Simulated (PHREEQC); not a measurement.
Dissolve 0.018 mol HF, 0.029 mol NH4F, 0.037 mol (NH4)2SiF6 and 0.72 mol H2SO4 per kg of water at 73 °C. Closed to the air; pH follows from the charge balance.

The numbers come from PHREEQC with the ion-association model, phreeqc.dat.

Problem. Give the saturation index SI = log(IAP/K) of SiO2(a) (SiO2), Quartz (SiO2), Chalcedony (SiO2), before anything precipitates. Which could form?

Solution. SiO2(a) -0.43; Quartz +0.57; Chalcedony +0.27. Supersaturated: Quartz, Chalcedony. (pH 0.28.)

Ionic strength above about 0.7 mol/kgw puts this run outside the model's range. Away from 25 °C the constants follow the database's enthalpies or fits; those with neither stay at their 25 °C values. SiF6-2 is the database's only silicon fluoride.
